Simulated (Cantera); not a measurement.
Input (Python, Cantera) and output of one run.

```python
import numpy as np
import cantera as ct

gas_names = [...]  # 109 gases of nasa_gas.yaml made of C, Cl, H, Si
cond_names = """
    C(gr) C6H6(L) C7H8(L) C8H18(L),n-octa Si(cr) Si(L) SiC(b)
""".split()


# ... load() reads the species with a 1 bar reference pressure and builds the phases ...
atoms = {
    '(CH3)2SiCl2': {'C': 2, 'H': 6, 'Si': 1, 'CL': 2},
    'H2': {'H': 2},
}
top_T = {'C(gr)': 4500, 'SiC(b)': 3050}  # K; cautious upper limits of use, not melting points


# ... equilibrate(T, P, feed) seeds the gas with the atoms and calls Mixture.equilibrate('TP', solver="vcs", rtol=1e-11, max_steps=5000) ...
results = []
feed = {'(CH3)2SiCl2': 1, 'H2': 10}  # mol
for P in [100, 200, 400, 790, 1600, 3200, 6300, 13000, 25000, 50000, 100000]:
    for T in [1548, 1648, 1748, 1848, 1948, 2048, 2148, 2248, 2348, 2448]:
        mix = equilibrate(T, P, feed)
        results.append((T, P, feed, dict(zip(mix.species_names, mix.species_moles))))

for T, P, feed, n in results:
    print(f"{T:7g} {P:10.4g}  " + (" + ".join(c for c in cond_names if n.get(c, 0) > 1e-12) or "gas only"))
```

It prints:

```
   1548        100  C(gr) + SiC(b)
   1648        100  C(gr) + SiC(b)
   1748        100  C(gr) + SiC(b)
   1848        100  C(gr) + SiC(b)
   1948        100  C(gr) + SiC(b)
   2048        100  C(gr) + SiC(b)
   2148        100  C(gr) + SiC(b)
   2248        100  C(gr)
   2348        100  C(gr)
   2448        100  C(gr)
   1548        200  C(gr) + SiC(b)
   1648        200  C(gr) + SiC(b)
   1748        200  C(gr) + SiC(b)
   1848        200  C(gr) + SiC(b)
   1948        200  C(gr) + SiC(b)
   2048        200  C(gr) + SiC(b)
   2148        200  C(gr) + SiC(b)
   2248        200  C(gr) + SiC(b)
   2348        200  C(gr)
   2448        200  C(gr)
   1548        400  C(gr) + SiC(b)
   1648        400  C(gr) + SiC(b)
   1748        400  C(gr) + SiC(b)
   1848        400  C(gr) + SiC(b)
   1948        400  C(gr) + SiC(b)
   2048        400  C(gr) + SiC(b)
   2148        400  C(gr) + SiC(b)
   2248        400  C(gr) + SiC(b)
   2348        400  C(gr)
   2448        400  C(gr)
   1548        790  C(gr) + SiC(b)
   1648        790  C(gr) + SiC(b)
   1748        790  C(gr) + SiC(b)
   1848        790  C(gr) + SiC(b)
   1948        790  C(gr) + SiC(b)
   2048        790  C(gr) + SiC(b)
   2148        790  C(gr) + SiC(b)
   2248        790  C(gr) + SiC(b)
   2348        790  C(gr) + SiC(b)
   2448        790  C(gr)
   1548       1600  C(gr) + SiC(b)
   1648       1600  C(gr) + SiC(b)
   1748       1600  C(gr) + SiC(b)
   1848       1600  C(gr) + SiC(b)
   1948       1600  C(gr) + SiC(b)
   2048       1600  C(gr) + SiC(b)
   2148       1600  C(gr) + SiC(b)
   2248       1600  C(gr) + SiC(b)
   2348       1600  C(gr) + SiC(b)
   2448       1600  C(gr)
   1548       3200  C(gr) + SiC(b)
   1648       3200  C(gr) + SiC(b)
   1748       3200  C(gr) + SiC(b)
   1848       3200  C(gr) + SiC(b)
   1948       3200  C(gr) + SiC(b)
   2048       3200  C(gr) + SiC(b)
   2148       3200  C(gr) + SiC(b)
   2248       3200  C(gr) + SiC(b)
   2348       3200  C(gr) + SiC(b)
   2448       3200  C(gr) + SiC(b)
   1548       6300  C(gr) + SiC(b)
   1648       6300  C(gr) + SiC(b)
   1748       6300  C(gr) + SiC(b)
   1848       6300  C(gr) + SiC(b)
   1948       6300  C(gr) + SiC(b)
   2048       6300  C(gr) + SiC(b)
   2148       6300  C(gr) + SiC(b)
   2248       6300  C(gr) + SiC(b)
   2348       6300  C(gr) + SiC(b)
   2448       6300  C(gr) + SiC(b)
   1548    1.3e+04  C(gr) + SiC(b)
   1648    1.3e+04  C(gr) + SiC(b)
   1748    1.3e+04  C(gr) + SiC(b)
   1848    1.3e+04  C(gr) + SiC(b)
   1948    1.3e+04  C(gr) + SiC(b)
   2048    1.3e+04  C(gr) + SiC(b)
   2148    1.3e+04  C(gr) + SiC(b)
   2248    1.3e+04  C(gr) + SiC(b)
   2348    1.3e+04  C(gr) + SiC(b)
   2448    1.3e+04  C(gr) + SiC(b)
   1548    2.5e+04  C(gr) + SiC(b)
   1648    2.5e+04  C(gr) + SiC(b)
   1748    2.5e+04  C(gr) + SiC(b)
   1848    2.5e+04  C(gr) + SiC(b)
   1948    2.5e+04  C(gr) + SiC(b)
   2048    2.5e+04  C(gr) + SiC(b)
   2148    2.5e+04  C(gr) + SiC(b)
   2248    2.5e+04  C(gr) + SiC(b)
   2348    2.5e+04  C(gr) + SiC(b)
   2448    2.5e+04  C(gr) + SiC(b)
   1548      5e+04  C(gr) + SiC(b)
   1648      5e+04  C(gr) + SiC(b)
   1748      5e+04  C(gr) + SiC(b)
   1848      5e+04  C(gr) + SiC(b)
   1948      5e+04  C(gr) + SiC(b)
   2048      5e+04  C(gr) + SiC(b)
   2148      5e+04  C(gr) + SiC(b)
   2248      5e+04  C(gr) + SiC(b)
   2348      5e+04  C(gr) + SiC(b)
   2448      5e+04  C(gr) + SiC(b)
   1548      1e+05  C(gr) + SiC(b)
   1648      1e+05  C(gr) + SiC(b)
   1748      1e+05  C(gr) + SiC(b)
   1848      1e+05  C(gr) + SiC(b)
   1948      1e+05  C(gr) + SiC(b)
   2048      1e+05  C(gr) + SiC(b)
   2148      1e+05  C(gr) + SiC(b)
   2248      1e+05  C(gr) + SiC(b)
   2348      1e+05  C(gr) + SiC(b)
   2448      1e+05  C(gr) + SiC(b)
```

Equilibrium computed with Cantera from the NASA thermochemical tables; the gas is ideal and each condensed phase is pure. The feed counts by its element totals alone. The tables' values for SiCl3 are old estimates.
